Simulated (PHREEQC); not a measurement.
Predominance of As at 40 °C: total As 6e-08 mol/kgw, C(4) 0.00058, in an inert sodium salt; pH is set by adding NaOH or an inert acid, and the ionic strength runs from 0.0027 to 0.45 mol/kgw over the map. No CO2 enters from the air. The second axis is pe, inside the stability field of water, with full redox equilibrium; C(-4) is shut off. Solids allowed: Arsenolite, As_native. Others were left out.  Each point names the form that holds most of the As.

Equilibrium calculation in PHREEQC: ion-association model, wateq4f.dat.

Q: At pe = -5, how does the predominant form change with pH (grid from 6 to 13, step 1)?

A: As_native (solid) at pH 6; H3AsO3 (aq) at pH 7 to 8; H2AsO3- at pH 9; HAsO4-2 at pH 10 to 11; AsO4-3 at pH 12 to 13.

Q: At pe = 0, how does the predominant form change with pH (grid from 1 to 13, step 1)?

A: As_native (solid) at pH 1; H3AsO3 (aq) at pH 2 to 6; H2AsO4- at pH 7; HAsO4-2 at pH 8 to 11; AsO4-3 at pH 12 to 13.

Phases and species missing from the database can't appear, and slow reactions may keep a real system off this map. Constants without temperature data keep their 25 °C values here.
